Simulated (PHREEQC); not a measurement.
Part of a PHREEQC output (ion-association model, phreeqc.dat) (species under 1e-09 mol/kgw left out):

```
Initial solution 1.

-----------------------------Solution composition------------------------------

	Elements           Molality       Moles

	B                 7.600e-03   7.600e-03
	C(4)              3.368e-02   3.368e-02  Equilibrium with CO2(g)
	F                 2.755e-01   2.755e-01
	N(-3)             1.840e-03   1.840e-03
	S(6)              2.200e-04   2.200e-04
	Si                9.200e-04   9.200e-04

----------------------------Description of solution----------------------------

                                       pH  =   1.689      Charge balance
                                       pe  =   4.000
    Specific Conductance (µS/cm,  25°C)  = 7862
                        Density (g/cm³)  =   1.00006
                               Volume (L)  =   1.00707
                        Activity of water  =   0.995
                 Ionic strength (mol/kgw)  =   2.611e-02
                       Mass of water (kg)  =   1.000e+00
                 Total alkalinity (eq/kg)  =  -2.741e-01
                       Total CO2 (mol/kg)  =   3.368e-02
                       Temperature (°C)  =  25.00
                  Electrical balance (eq)  =  -3.645e-13
 Percent error, 100*(Cat-|An|)/(Cat+|An|)  =  -0.00
                               Iterations  =  32
                                  Total H  = 1.112675e+02
                                  Total O  = 5.557447e+01

----------------------------Distribution of species----------------------------

                                               Log       Log       Log    mole V
   Species          Molality    Activity  Molality  Activity     Gamma  cm³/mol

   H+              2.326e-02   2.045e-02    -1.633    -1.689    -0.056      0.00
   H2O             5.551e+01   9.949e-01     1.744    -0.002     0.000     18.07
B             7.600e-03
   BF4-            7.587e-03   6.503e-03    -2.120    -2.187    -0.067     (0)
   BF3OH-          1.271e-05   1.090e-05    -4.896    -4.963    -0.067     (0)
   BF2(OH)2-       7.913e-08   6.782e-08    -7.102    -7.169    -0.067     (0)
   H3BO3           1.514e-09   1.523e-09    -8.820    -8.817     0.003     39.23
C(4)          3.368e-02
   CO2             3.364e-02   3.384e-02    -1.473    -1.471     0.003     34.43
   (CO2)2          2.089e-05   2.102e-05    -4.680    -4.677     0.003     68.87
   HCO3-           8.484e-07   7.321e-07    -6.071    -6.135    -0.064     24.86
F             2.755e-01
   HF              2.173e-01   2.186e-01    -0.663    -0.660     0.003     12.50
   F-              8.364e-03   7.127e-03    -2.078    -2.147    -0.070     -1.19
   BF4-            7.587e-03   6.503e-03    -2.120    -2.187    -0.067     (0)
   HF2-            6.974e-03   5.978e-03    -2.156    -2.223    -0.067     22.18
   SiF6-2          9.200e-04   5.050e-04    -3.036    -3.297    -0.261     43.06
   BF3OH-          1.271e-05   1.090e-05    -4.896    -4.963    -0.067     (0)
   BF2(OH)2-       7.913e-08   6.782e-08    -7.102    -7.169    -0.067     (0)
N(-3)         1.840e-03
   NH4+            1.839e-03   1.555e-03    -2.735    -2.808    -0.073     18.07
   NH4SO4-         1.233e-06   1.057e-06    -5.909    -5.976    -0.067     37.80
S(6)          2.200e-04
   HSO4-           1.224e-04   1.049e-04    -3.912    -3.979    -0.067     40.40
   SO4-2           9.636e-05   5.276e-05    -4.016    -4.278    -0.262     15.00
   NH4SO4-         1.233e-06   1.057e-06    -5.909    -5.976    -0.067     37.80
Si            9.200e-04
   SiF6-2          9.200e-04   5.050e-04    -3.036    -3.297    -0.261     43.06

------------------------------Saturation indices-------------------------------

  Phase               SI** log IAP   log K(298 K,   1 atm)

  Chalcedony      -10.29    -13.84   -3.55  SiO2
  CO2(g)           -0.00     -1.47   -1.47  CO2	 Pressure   1.0 atm, phi 0.994
  H2(g)           -11.43    -14.53   -3.10  H2
  H2O(g)           -1.51     -0.00    1.50  H2O
  NH3(g)          -12.16    -10.36    1.80  NH3
  O2(g)           -60.44    -63.33   -2.89  O2
  Quartz           -9.86    -13.84   -3.98  SiO2
  SiO2(a)         -11.13    -13.84   -2.71  SiO2

**For a gas, SI = log10(fugacity). Fugacity = pressure * phi / 1 atm.
  For ideal gases, phi = 1.
```

### Question
What share of the S does its main species hold, and what mean charge does dissolved S carry?

### Answer
HSO4- holds 56 % of the S; over all its species the charge per S is -1.44.

No solid was allowed to form. SiF6-2 is the database's only silicon fluoride. Real BF4- forms and hydrolyses slowly; the run takes it at equilibrium. Rows of some solids may be left out of the saturation table. The pe isn't typed and stays at its default of 4, so the indices of metals, sulfur and redox gases mean little. The printed conductance leaves out ions that have no diffusion coefficient in the database.
